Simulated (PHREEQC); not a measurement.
A made-up water analysis in mg/L, 20 °C, pH 8.08, pe 0.5:

```json
[
 {"constituent": "Na", "mg/L": "1620"},
 {"constituent": "K", "mg/L": "40"},
 {"constituent": "Ca", "mg/L": "118"},
 {"constituent": "Mg", "mg/L": "415"},
 {"constituent": "Cl", "mg/L": "3930"},
 {"constituent": "S(6) as SO4", "mg/L": "195"},
 {"constituent": "Alkalinity as HCO3", "mg/L": "98.4"},
 {"constituent": "Si as SiO2", "mg/L": "2.39"},
 {"constituent": "Fe(2)", "mg/L": "0.858"},
 {"constituent": "Ba", "mg/L": "2.75"}
]
```

Valence states are taken as typed.

Equilibrium calculation in PHREEQC: ion-association model, phreeqc.dat.

### Question
The ionic strength comes out as 0.134 mol/kgw. What activity coefficients do Ba+2, Cl-, NaCO3-, CO3-2, Fe+2 get?

### Answer
Ba+2 0.33, Cl- 0.75, NaCO3- 0.77, CO3-2 0.36, Fe+2 0.37.

Precipitation was switched off in this run. Saturation is exceeded, for instance for Barite, Siderite; the values hold only as long as no solid forms.
